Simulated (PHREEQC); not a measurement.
PHREEQC input (ion-association model, wateq4f.dat):

```
SOLUTION_MASTER_SPECIES
  Tma  Tma+  0  Tma  74.145  # tetramethylammonium, taken as a free cation
SOLUTION_SPECIES
  Tma+ = Tma+
    -log_k 0
    -gamma 4.0 0
  PO4-3 + 3H+ = H3PO4  # constants of phreeqc.dat
    -log_k 21.721
    -delta_h -10.1 kJ
SOLUTION 1
  temp 25
  units mol/kgw
  pH 7 charge
  F 0.28
  Tma 0.1
  P 0.0064
SOLUTION 2
  temp 25
  units mol/kgw
  pH 7 charge
  F 0.140034
  Cs 3.4e-05
  P 0.0043
END
SELECTED_OUTPUT 1
  -reset false
  -pH true
  -pe true
  -ionic_strength true
  -water true
  -totals Cs F P Tma
  -molalities H+ Cs+ F- PO4-3 HPO4-2 H2PO4- O2 OH- HF HF2-
    H2F2 Tma+ H3PO4
PRINT
  -reset false
MIX 1
  1 1
  2 0
EQUILIBRIUM_PHASES 1
  O2(g) -0.68 10
END
# ... the last block is repeated for the other 20 points of share of solution B
```

Selected output (columns that matter, 21 of 21 rows; share of solution B added in front):

```
share of solution B	pH	mu	Cs	F	P	Tma	m_H+	m_Cs+	m_F-	m_H2PO4-	m_OH-	m_HF	m_HF2-	m_H2F2
0	2.8769	0.10161	0	0.28	0.0064	0.1	0.0016099	0	0.06866	0.0055631	9.8601e-12	0.10155	0.027386	0.02751
0.05	2.8592	0.096675	1.7e-06	0.273	0.006295	0.095	0.0016729	1.7e-06	0.065301	0.0054385	9.4201e-12	0.10123	0.025934	0.027304
0.1	2.8404	0.091746	3.4e-06	0.266	0.00619	0.09	0.0017423	3.4e-06	0.061942	0.0053121	8.9767e-12	0.10089	0.024491	0.027094
0.15	2.8205	0.086825	5.1e-06	0.25901	0.006085	0.085	0.0018191	5.1e-06	0.058582	0.0051835	8.53e-12	0.10055	0.023058	0.026879
0.2	2.7993	0.081912	6.8e-06	0.25201	0.00598	0.08	0.0019046	6.8e-06	0.055224	0.0050523	8.08e-12	0.10019	0.021635	0.02666
0.25	2.7767	0.077009	8.5e-06	0.24501	0.005875	0.075	0.0020003	8.5e-06	0.051867	0.0049183	7.6268e-12	0.099827	0.020222	0.026435
0.3	2.7524	0.072119	1.02e-05	0.23801	0.00577	0.07	0.0021082	1.02e-05	0.048515	0.0047809	7.1706e-12	0.099445	0.018822	0.026203
0.35	2.7264	0.067243	1.19e-05	0.23101	0.005665	0.065	0.0022308	1.19e-05	0.045169	0.0046396	6.7116e-12	0.099047	0.017434	0.025964
0.4	2.6983	0.062385	1.36e-05	0.22401	0.00556	0.06	0.0023713	1.36e-05	0.041831	0.0044937	6.2501e-12	0.098629	0.016059	0.025717
0.45	2.6678	0.057549	1.53e-05	0.21702	0.005455	0.055	0.0025337	1.53e-05	0.038506	0.0043422	5.7865e-12	0.098189	0.0147	0.02546
0.5	2.6346	0.052741	1.7e-05	0.21002	0.00535	0.05	0.0027238	1.7e-05	0.035197	0.0041843	5.3214e-12	0.097722	0.013359	0.02519
0.55	2.5982	0.047968	1.87e-05	0.20302	0.005245	0.045	0.0029487	1.87e-05	0.031912	0.0040184	4.8557e-12	0.097222	0.012037	0.024906
0.6	2.558	0.043239	2.04e-05	0.19602	0.00514	0.04	0.0032187	2.04e-05	0.028658	0.0038431	4.3905e-12	0.096682	0.010738	0.024603
0.65	2.5134	0.03857	2.21e-05	0.18902	0.005035	0.035	0.0035478	2.21e-05	0.025448	0.0036562	3.9275e-12	0.09609	0.009466	0.024276
0.7	2.4636	0.03398	2.38e-05	0.18202	0.00493	0.03	0.0039562	2.38e-05	0.022296	0.0034553	3.4692e-12	0.095432	0.0082283	0.02392
0.75	2.4075	0.029498	2.55e-05	0.17503	0.004825	0.025	0.0044726	2.55e-05	0.019227	0.0032378	3.0188e-12	0.094686	0.007033	0.023523
0.8	2.3442	0.025166	2.72e-05	0.16803	0.00472	0.02	0.0051387	2.72e-05	0.016273	0.0030007	2.5815e-12	0.093823	0.0058922	0.023073
0.85	2.2726	0.021043	2.89e-05	0.16103	0.004615	0.015	0.0060144	2.89e-05	0.013479	0.002742	2.1642e-12	0.092801	0.0048227	0.022552
0.9	2.192	0.017212	3.06e-05	0.15403	0.00451	0.01	0.0071814	3.06e-05	0.010904	0.0024621	1.7763e-12	0.091564	0.003846	0.021935
0.95	2.1029	0.013773	3.23e-05	0.14703	0.004405	0.005	0.0087406	3.23e-05	0.008619	0.0021665	1.4291e-12	0.090045	0.0029873	0.021197
1	2.0075	0.010825	3.4e-05	0.14003	0.0043	0	0.010791	3.4e-05	0.0066887	0.0018679	1.1334e-12	0.08818	0.0022687	0.020314
```

(CH3)4N+ isn't in the database: it is added as a free cation with an ion size of 4 Å. wateq4f.dat counts part of the HF as a dimer, H2F2, which phreeqc.dat doesn't know; its constant is uncertain. H3PO4, which wateq4f.dat lacks, is added to it with the constant of phreeqc.dat.
